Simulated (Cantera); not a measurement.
Standard-state values (1 bar) from the NASA 1993 polynomials, evaluated with Cantera. Values are per mole of reaction as written; species without (g) are pure solids or liquids, kept so even where they would boil at 1 bar. TiO, NbO: taken at fixed stoichiometry.

2 Ti + O2(g) → 2 TiO

| T (K) | ΔH° (kJ) | ΔS° (J/K) | ΔG° (kJ) | log10 K | condensed phases |
|---|---|---|---|---|---|
| 2023 | … | … | … | … | Ti(l), TiO(s) |
| 2223 | … | … | … | … | Ti(l), TiO(l) |
| 2423 | -990.4 | -137.1 | -658.1 | 14.19 | Ti(l), TiO(l) |
| 2623 | -990.2 | -137.0 | -630.7 | 12.56 | Ti(l), TiO(l) |
| 2823 | -990.0 | -137.0 | -603.3 | 11.16 | Ti(l), TiO(l) |

Task: Fill in the missing entries.

Result: 
- 2023, ΔH° (kJ): -1074.9
- 2023, ΔS° (J/K): -178.8
- 2023, ΔG° (kJ): -713.1
- 2023, log10 K: 18.41
- 2223, ΔH° (kJ): -990.8
- 2223, ΔS° (J/K): -137.3
- 2223, ΔG° (kJ): -685.6
- 2223, log10 K: 16.11
